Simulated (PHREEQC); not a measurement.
Part of a PHREEQC output (ion-association model, wateq4f.dat) (species under 1e-09 mol/kgw left out):

```
Initial solution 1.

-----------------------------Solution composition------------------------------

	Elements           Molality       Moles

	Cl                1.660e-01   1.660e-01
	Cu(2)             7.600e-03   7.600e-03
	Na                1.860e-02   1.860e-02
	S(6)              1.390e-02   1.390e-02

----------------------------Description of solution----------------------------

                                       pH  =   0.924      Charge balance
                                       pe  =   4.000
                        Activity of water  =   0.994
                 Ionic strength (mol/kgw)  =   1.897e-01
                       Mass of water (kg)  =   1.000e+00
                 Total alkalinity (eq/kg)  =  -1.600e-01
                       Temperature (°C)  =  25.00
                  Electrical balance (eq)  =  -4.076e-13
 Percent error, 100*(Cat-|An|)/(Cat+|An|)  =  -0.00
                               Iterations  =   8
                                  Total H  = 1.111724e+02
                                  Total O  = 5.556182e+01

----------------------------Distribution of species----------------------------

                                               Log       Log       Log    mole V
   Species          Molality    Activity  Molality  Activity     Gamma  cm³/mol

   H+              1.488e-01   1.190e-01    -0.827    -0.924    -0.097      0.00
   H2O             5.551e+01   9.940e-01     1.744    -0.003     0.000     18.07
Cl            1.660e-01
   Cl-             1.650e-01   1.181e-01    -0.783    -0.928    -0.145     (0)
   CuCl+           9.280e-04   6.703e-04    -3.032    -3.174    -0.141     (0)
   CuCl2           4.070e-05   4.252e-05    -4.390    -4.371     0.019     (0)
   CuCl3-          2.467e-08   1.782e-08    -7.608    -7.749    -0.141     (0)
Cu(2)         7.600e-03
   Cu+2            6.340e-03   2.108e-03    -2.198    -2.676    -0.478     (0)
   CuCl+           9.280e-04   6.703e-04    -3.032    -3.174    -0.141     (0)
   CuSO4           2.915e-04   3.045e-04    -3.535    -3.516     0.019     (0)
   CuCl2           4.070e-05   4.252e-05    -4.390    -4.371     0.019     (0)
   CuCl3-          2.467e-08   1.782e-08    -7.608    -7.749    -0.141     (0)
Na            1.860e-02
   Na+             1.853e-02   1.383e-02    -1.732    -1.859    -0.127     (0)
   NaSO4-          6.544e-05   4.904e-05    -4.184    -4.309    -0.125     (0)
S(6)          1.390e-02
   HSO4-           1.117e-02   8.184e-03    -1.952    -2.087    -0.135     (0)
   SO4-2           2.372e-03   7.073e-04    -2.625    -3.150    -0.526     (0)
   CuSO4           2.915e-04   3.045e-04    -3.535    -3.516     0.019     (0)
   NaSO4-          6.544e-05   4.904e-05    -4.184    -4.309    -0.125     (0)

------------------------------Saturation indices-------------------------------

  Phase               SI** log IAP   log K(298 K,   1 atm)

  Antlerite       -15.78     -7.49    8.29  Cu3(OH)4SO4
  Atacamite       -10.85     -3.51    7.34  Cu2(OH)3Cl
  Brochantite     -23.66     -8.32   15.34  Cu4(OH)6SO4
  Chalcanthite     -3.20     -5.84   -2.64  CuSO4:5H2O
  Cu(OH)2          -9.47     -0.83    8.64  Cu(OH)2
  CuOCuSO4        -18.19     -6.66   11.53  CuO:CuSO4
  CuSO4            -8.84     -5.83    3.01  CuSO4
  H2(g)            -9.85    -13.00   -3.15  H2
  H2O(g)           -1.51     -0.00    1.51  H2O
  Halite           -4.37     -2.79    1.58  NaCl
  Langite         -25.12     -8.33   16.79  Cu4(OH)6SO4:H2O
  Melanothallite   -8.26     -4.53    3.73  CuCl2
  Mirabilite       -5.78     -6.89   -1.11  Na2SO4:10H2O
  O2(g)           -63.50    -66.39   -2.89  O2
  Tenorite         -8.45     -0.83    7.62  CuO
  Thenardite       -6.69     -6.87   -0.18  Na2SO4

**For a gas, SI = log10(fugacity). Fugacity = pressure * phi / 1 atm.
  For ideal gases, phi = 1.
```

Question: What share of the Cu does its main species hold, and what mean charge does dissolved Cu carry?

Answer: Cu+2 holds 83 % of the Cu; over all its species the charge per Cu is 1.79.

No solid was allowed to form. Rows of some solids may be left out of the saturation table. The pe isn't typed and stays at its default of 4, so the indices of metals, sulfur and redox gases mean little.
